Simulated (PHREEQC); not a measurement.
Solution (25 °C): 0.41 mol/kgw H2SO4, 0.75 mol/kgw MgSO4 and 0.6 mol/kgw NaCl. Closed to the air; pH follows from the charge balance.

The numbers come from PHREEQC with the Pitzer model, pitzer.dat.

Give the saturation index SI = log(IAP/K) of Mirabilite (Na2SO4:10H2O), Hexahydrite (MgSO4:6H2O), Thenardite (Na2SO4), before anything precipitates. Which could form?

Mirabilite -1.60; Hexahydrite -1.14; Thenardite -2.29. All of them are undersaturated. (pH 0.48.)

In brines, pH and single-ion activities rest on the MacInnes convention.

A positive SI says that a solid can form, not how fast.
